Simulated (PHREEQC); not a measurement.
Synthetic water in mmol/kgw, 15 °C, pH 3.74, pe 10.9:

```json
[
 {"constituent": "Na", "mmol/kgw": "6.1"},
 {"constituent": "K", "mmol/kgw": "0.192"},
 {"constituent": "Ca", "mmol/kgw": "2.27"},
 {"constituent": "Mg", "mmol/kgw": "0.304"},
 {"constituent": "Cl", "mmol/kgw": "1.75"},
 {"constituent": "S(6)", "mmol/kgw": "5.04"},
 {"constituent": "Sr", "mmol/kgw": "0.15"},
 {"constituent": "Pb", "mmol/kgw": "0.126"},
 {"constituent": "B", "mmol/kgw": "0.051"},
 {"constituent": "Ba", "mmol/kgw": "0.0145"}
]
```

Na is adjusted to close the charge balance.
Valence states are taken as typed.

Model: ion-association model, phreeqc.dat, run in PHREEQC.

**Question.** The ionic strength comes out as 0.0170 mol/kgw. What activity coefficients do HSO4-, K+, Mg+2, Cl-, NaSO4- get?

**Answer.** HSO4- 0.88, K+ 0.88, Mg+2 0.62, Cl- 0.88, NaSO4- 0.89.

Precipitation was switched off in this run. The solution is supersaturated, for example in Barite, Anglesite, so a real one may precipitate; this is no full list. Species that the database lacks are ignored.
